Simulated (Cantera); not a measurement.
A perfectly stirred reactor is fed with 9.51 % C₂H₄, 19.0 % O₂, 71.5 % N₂, at 0.405 atm; it is adiabatic with a 325 K inlet, and is followed from long to short residence time, starting on the burning branch (τ in s: 0.16, 0.055, 0.018, 0.0061, 0.002, 0.00068, 0.00023, 7.6e-05, 2.6e-05).

Model: GRI-Mech 3.0 (53 species, 325 reactions), integrated in Cantera. GRI-Mech 3.0 was tuned for natural gas; its chemistry of ethylene as a main component is partial and can be far from experiment.

x: mole fraction; the columns are a selection and need not sum to one.

```csv
τ (s),T (K),x C₂H₄,x O₂,x NO,x H₂,x CH₂O
0.16,2178,2.12e-6,0.000124,0.000315,0.0517,4.22e-7
0.055,2162,[?],[?],0.000344,0.0514,[?]
0.018,2140,1.11e-5,0.000457,0.000350,0.0510,1.60e-6
0.0061,2118,2.75e-5,0.000835,0.000336,0.0506,3.43e-6
0.0020,2096,[?],[?],[?],0.0500,[?]
0.00068,2065,0.000227,0.00360,0.000249,0.0488,2.19e-5
0.00023,1992,0.000785,0.00948,0.000143,0.0467,6.16e-5
7.6e-5,325,0.0951,0.190,<1e-12,<1e-12,<1e-12
2.6e-5,325,0.0951,0.190,<1e-12,<1e-12,<1e-12
```

Problem. Complete the blanks.

Solution. 
- 0.055, x C₂H₄: 4.67e-6
- 0.055, x O₂: 0.000238
- 0.055, x CH₂O: 7.98e-7
- 0.0020, x C₂H₄: 7.68e-5
- 0.0020, x O₂: 0.00164
- 0.0020, x NO: 0.000305
- 0.0020, x CH₂O: 8.43e-6
